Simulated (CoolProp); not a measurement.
R1234yf at 316.15 K and 2.48 MPa flows at 0.081 m/s in a round tube of 25 mm bore and 1.5 µm roughness, fully developed (64/Re and Nu = 3.66 if laminar; Colebrook and Gnielinski if turbulent). Each further row changes one setting.

Model: reference Helmholtz-energy equation of state, Lemmon 2022, in CoolProp.

| case | Reynolds number | Darcy friction factor | pressure drop (Pa/m) | heat-transfer coefficient (W/(m² K)) | mass flow (kg/h) |
|---|---|---|---|---|---|
| as stated | 17200 | … | 3.67 | 217 | … |
| velocity 0.162 m/s | 34500 | 0.0229 | 12.5 | 394 | 297 |
| diameter 50 mm | 34500 | 0.0228 | 1.55 | … | 593 |

Some entries are withheld; supply them.


- as stated, Darcy friction factor: 0.0270
- as stated, mass flow (kg/h): 148
- diameter 50 mm, heat-transfer coefficient (W/(m² K)): 196

Viscosity comes from a separate model (Bell 2016), an estimate that may be off by 10 % or more. Thermal conductivity comes from a separate model (Perkins 2011).
